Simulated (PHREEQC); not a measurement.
PHREEQC input (ion-association model, phreeqc.dat):

```
SOLUTION 1
  temp 25
  units mmol/kgw
  pH 7 charge
  P 32
  K 32.036
  C(4) 4
  Na 8
  Cl 0.036
END
```

Output (species under 1e-08 mol/kgw left out):

```
Initial solution 1.

-----------------------------Solution composition------------------------------

	Elements           Molality       Moles

	C(4)              4.000e-03   4.000e-03
	Cl                3.600e-05   3.600e-05
	K                 3.204e-02   3.204e-02
	Na                8.000e-03   8.000e-03
	P                 3.200e-02   3.200e-02

----------------------------Description of solution----------------------------

                                       pH  =   6.304      Charge balance
                                       pe  =   4.000
    Specific Conductance (µS/cm,  25°C)  = 3660
                        Density (g/cm³)  =   1.00046
                               Volume (L)  =   1.00429
                        Activity of water  =   0.999
                 Ionic strength (mol/kgw)  =   4.553e-02
                       Mass of water (kg)  =   1.000e+00
                 Total alkalinity (eq/kg)  =   8.000e-03
                       Total CO2 (mol/kg)  =   4.000e-03
                       Temperature (°C)  =  25.00
                  Electrical balance (eq)  =   1.763e-14
 Percent error, 100*(Cat-|An|)/(Cat+|An|)  =   0.00
                               Iterations  =   8
                                  Total H  = 1.110726e+02
                                  Total O  = 5.564430e+01

----------------------------Distribution of species----------------------------

                                               Log       Log       Log    mole V
   Species          Molality    Activity  Molality  Activity     Gamma  cm³/mol

   H+              5.792e-07   4.967e-07    -6.237    -6.304    -0.067      0.00
   OH-             2.489e-08   2.035e-08    -7.604    -7.691    -0.087     -3.89
   H2O             5.551e+01   9.987e-01     1.744    -0.001     0.000     18.07
C(4)          4.000e-03
   HCO3-           2.077e-03   1.732e-03    -2.683    -2.762    -0.079     24.96
   CO2             1.916e-03   1.936e-03    -2.718    -2.713     0.005     34.43
   NaHCO3          6.361e-06   6.428e-06    -5.197    -5.192     0.005      1.80
   CO3-2           3.383e-07   1.635e-07    -6.471    -6.786    -0.316     -4.57
   (CO2)2          6.810e-08   6.882e-08    -7.167    -7.162     0.005     68.87
   NaCO3-          2.431e-08   2.010e-08    -7.614    -7.697    -0.083     -0.65
Cl            3.600e-05
   Cl-             3.600e-05   2.953e-05    -4.444    -4.530    -0.086     18.24
K             3.204e-02
   K+              3.187e-02   2.610e-02    -1.497    -1.583    -0.087      9.16
   KHPO4-          1.659e-04   1.383e-04    -3.780    -3.859    -0.079     38.33
Na            8.000e-03
   Na+             7.952e-03   6.600e-03    -2.100    -2.180    -0.081     -1.22
   NaHPO4-         4.196e-05   3.498e-05    -4.377    -4.456    -0.079     36.79
   NaHCO3          6.361e-06   6.428e-06    -5.197    -5.192     0.005      1.80
   NaCO3-          2.431e-08   2.010e-08    -7.614    -7.697    -0.083     -0.65
P             3.200e-02
   H2PO4-          2.608e-02   2.175e-02    -1.584    -1.663    -0.079     33.43
   HPO4-2          5.710e-03   2.718e-03    -2.243    -2.566    -0.322      7.40
   KHPO4-          1.659e-04   1.383e-04    -3.780    -3.859    -0.079     38.33
   NaHPO4-         4.196e-05   3.498e-05    -4.377    -4.456    -0.079     36.79
   H3PO4           1.574e-06   1.590e-06    -5.803    -5.799     0.005     47.41
   PO4-3           1.436e-08   2.467e-09    -7.843    -8.608    -0.765    -21.74

------------------------------Saturation indices-------------------------------

  Phase               SI** log IAP   log K(298 K,   1 atm)

  CO2(g)           -1.24     -2.71   -1.47  CO2
  H2(g)           -20.66    -23.76   -3.10  H2
  H2O(g)           -1.50     -0.00    1.50  H2O
  Halite           -8.28     -6.71    1.57  NaCl
  O2(g)           -41.97    -44.87   -2.89  O2
  Sylvite          -7.01     -6.11    0.90  KCl

**For a gas, SI = log10(fugacity). Fugacity = pressure * phi / 1 atm.
  For ideal gases, phi = 1.
```

This is a speciation only: nothing precipitates in the calculation. Complexes and solids missing from the database can't appear. Rows of some solids may be left out of the saturation table. The pe isn't typed and stays at its default of 4, so the indices of metals, sulfur and redox gases mean little.
